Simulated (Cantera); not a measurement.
Input: 1 mol acetone, 0.054 mol H2O, held at 625 °C and 0.100 bar.

These are equilibrium values from Cantera (NASA tables, ideal gas, pure condensed phases), not measurements of a reactor. Candidate condensed phases: C, C6H6, C7H8, C8H18, H2O; 110 gas species. The feed counts by its element totals alone. Rates play no part.

Base state: H2 0.729, CO 0.195, H2O 0.0359, CO2 0.0223, CH4 0.0170 (mole fractions); condensed: C(graphite).

Q: What changes in the equilibrium state with this change: acetone replaced by CH4?

A: 
```tsv
species	before	after
H2	0.729	0.945
CH4	0.0170	0.0286
CO	0.195	0.0210
H2O	0.0359	0.00500
CO2	0.0223	0.000257
C(graphite), mol	2.10	0.898
```

Q: What changes in the equilibrium state with this change: temperature from 625 °C to 1327 °C?

A: 
```tsv
species	before	after
H2	0.729	0.743
CO	0.195	0.257
H	<1e-9	0.000148
H2O	0.0359	1.67e-5
CO2	0.0223	1.91e-6
CH4	0.0170	9.02e-5
C2H2 (acetylene)	<1e-9	2.04e-5
C(graphite), mol	2.10	1.95
```
